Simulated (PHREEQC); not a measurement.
Consider water at 10 °C with 0.0029 mol Al2(SO4)3, 0.14 mol CuCl2 and 0.00018 mol NaCl per kg of water. Closed to the air; pH follows from the charge balance.

The numbers come from PHREEQC with the ion-association model, phreeqc.dat.

**Question.** Give the saturation index SI = log(IAP/K) of Al(OH)3(a) (Al(OH)3), Gibbsite (Al(OH)3), before anything precipitates. Which could form?

**Answer.** Al(OH)3(a) -2.84; Gibbsite -0.00. All of them are undersaturated. (pH 4.12.)

At this temperature some constants are extrapolated from 25 °C, and those without enthalpy data are left unchanged.
